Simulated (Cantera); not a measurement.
Charge: 1 mol SiF4, 0.9 mol C2H2, a varied amount of H2, held at 10000 Pa.

Method: chemical equilibrium by Gibbs-energy minimisation in Cantera with the NASA 1993 tables (ideal gas, pure condensed phases). Candidate condensed phases: C, C6H6, C7H8, C8H18, Si, SiC; 113 gas species. The tables' values for SiF2, SiF3 are old estimates. Kinetics and transport are ignored.

Stable condensed phases, one row left out:

```
T in K \ n(H2) in mol
         3.9 4.7 5.6 6.8 8.2 9.9  12  14  17  21
   2248    A   A   A   A   A   A   A   A   A   A
   2148    A   A   A   A   A   A   A   A   A   B
   2048    A   A   A   A   A   A   A   A   B   B
   1948    A   A   A   A   A   A   A   A   B   B
   1748    A   A   A   A   A   A   B   B   B   B
   1648    A   A   A   A   A   B   B   B   B   B
   1548    A   A   A   A   B   B   B   B   B   B
   1448    A   A   A   A   A   B   B   B   B   B
   1348    A   A   A   A   A   A   B   B   B   B
   1248    A   A   A   A   A   A   A   A   A   A
   1148    A   A   A   A   A   A   A   A   A   A
   1048    A   A   A   A   A   A   A   A   A   A
```

A: C; B: C + SiC.

Problem. Give the row for 1848 K.

Solution. 3.9: C; 4.7: C; 5.6: C; 6.8: C; 8.2: C; 9.9: C; 12: C; 14: C + SiC; 17: C + SiC; 21: C + SiC.
